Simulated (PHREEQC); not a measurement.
PHREEQC input (ion-association model, wateq4f.dat):

```
SOLUTION 1
  temp 25
  units mol/kgw
  pH 7 charge
  Cl 0.056
  Ca 0.015
  Mn(2) 0.013
END
```

Output (species under 1e-10 mol/kgw left out):

```
Initial solution 1.

-----------------------------Solution composition------------------------------

	Elements           Molality       Moles

	Ca                1.500e-02   1.500e-02
	Cl                5.600e-02   5.600e-02
	Mn(2)             1.300e-02   1.300e-02

----------------------------Description of solution----------------------------

                                       pH  =   6.416      Charge balance
                                       pe  =   4.000
                        Activity of water  =   0.999
                 Ionic strength (mol/kgw)  =   8.175e-02
                       Mass of water (kg)  =   1.000e+00
                 Total alkalinity (eq/kg)  =  -1.062e-17
                       Temperature (°C)  =  25.00
                  Electrical balance (eq)  =  -8.020e-15
 Percent error, 100*(Cat-|An|)/(Cat+|An|)  =  -0.00
                               Iterations  =   4
                                  Total H  = 1.110124e+02
                                  Total O  = 5.550622e+01

----------------------------Distribution of species----------------------------

                                               Log       Log       Log    mole V
   Species          Molality    Activity  Molality  Activity     Gamma  cm³/mol

   H+              4.601e-07   3.836e-07    -6.337    -6.416    -0.079      0.00
   OH-             3.355e-08   2.606e-08    -7.474    -7.584    -0.110     (0)
   H2O             5.551e+01   9.986e-01     1.744    -0.001     0.000     18.07
Ca            1.500e-02
   Ca+2            1.500e-02   6.204e-03    -1.824    -2.207    -0.383     (0)
   CaOH+           3.323e-09   2.680e-09    -8.479    -8.572    -0.093     (0)
Cl            5.600e-02
   Cl-             5.487e-02   4.273e-02    -1.261    -1.369    -0.109     (0)
   MnCl+           1.101e-03   8.762e-04    -2.958    -3.057    -0.099     (0)
   MnCl2           1.604e-05   1.635e-05    -4.795    -4.787     0.008     (0)
   MnCl3-          2.418e-07   1.924e-07    -6.617    -6.716    -0.099     (0)
Mn(2)         1.300e-02
   Mn+2            1.188e-02   5.033e-03    -1.925    -2.298    -0.373     (0)
   MnCl+           1.101e-03   8.762e-04    -2.958    -3.057    -0.099     (0)
   MnCl2           1.604e-05   1.635e-05    -4.795    -4.787     0.008     (0)
   MnOH+           4.232e-07   3.368e-07    -6.373    -6.473    -0.099     (0)
   MnCl3-          2.418e-07   1.924e-07    -6.617    -6.716    -0.099     (0)

------------------------------Saturation indices-------------------------------

  Phase               SI** log IAP   log K(298 K,   1 atm)

  Birnessite      -12.24     31.37   43.60  MnO2
  H2(g)           -20.83    -23.98   -3.15  H2
  H2O(g)           -1.51     -0.00    1.51  H2O
  Hausmannite      -8.60     52.43   61.03  Mn3O4
  Manganite        -4.39     20.95   25.34  MnOOH
  MnCl2:4H2O       -7.75     -5.04    2.71  MnCl2:4H2O
  Nsutite         -11.20     31.37   42.56  MnO2
  O2(g)           -41.52    -44.42   -2.89  O2
  Portlandite     -12.18     10.62   22.80  Ca(OH)2
  Pyrochroite      -4.67     10.53   15.20  Mn(OH)2
  Pyrolusite      -10.01     31.37   41.38  MnO2

**For a gas, SI = log10(fugacity). Fugacity = pressure * phi / 1 atm.
  For ideal gases, phi = 1.
```

Precipitation was switched off in this run. Rows of some solids may be left out of the saturation table. The pe isn't typed and stays at its default of 4, so the indices of metals, sulfur and redox gases mean little.
